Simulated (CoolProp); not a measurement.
A single-stage vapour-compression cycle with the fluid: evaporating at 299.15 K (dew point), condensing at 343.15 K (bubble point), superheat 10 K, subcooling 2 K, compressor efficiency 0.8, no pressure losses. The same conditions are run with several fluids, on thermodynamics alone (safety and materials aside).

Values from CoolProp's reference Helmholtz-energy equation of state of each fluid (isohexane: Lemmon 2006; n-pentane: Thol 2019; diethyl ether: Thol 2014; isopentane: Lemmon 2006; R152A: Outcalt 1996; chlorine: Thol 2021).

| fluid | cooling COP | pressure ratio | discharge temperature (K) | refrigerating effect (kJ/kg) | volumetric capacity (kJ/m³) |
|---|---|---|---|---|---|
| isohexane | 4.59 | 4.66 | 344.3 | 265 | 266 |
| n-pentane | 4.59 | 4.00 | 347.7 | 281 | 577 |
| diethyl ether | 4.59 | 4.15 | 349.6 | 281 | 622 |
| isopentane | 4.53 | 3.75 | 346.5 | 261 | 724 |
| R152A | 4.27 | 3.07 | 369.3 | 209 | 3770 |
| chlorine | 4.42 | 2.79 | 414.9 | 209 | 5090 |
